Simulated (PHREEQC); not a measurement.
Dissolve 0.0029 mol/kgw FeCl3, 0.016 mol/kgw H3AsO4 and 0.003 mol/kgw NaHCO3 at 20 °C. Closed to the air; pH follows from the charge balance.

Equilibrium calculation in PHREEQC: ion-association model, wateq4f.dat.

Precipitation was switched off in this run.

Q: Estimate the pH.

A: pH 2.25.

Q: In which forms is As present?

A: H2AsO4- 52 %, H3AsO4 48 % of the As.

The solution is supersaturated, for example in Scorodite, Hematite (slow to form), so a real one may precipitate; this is no full list. The database's scorodite may be far more soluble than the real mineral, and it has no iron arsenate complexes; the constant wasn't checked at its source.
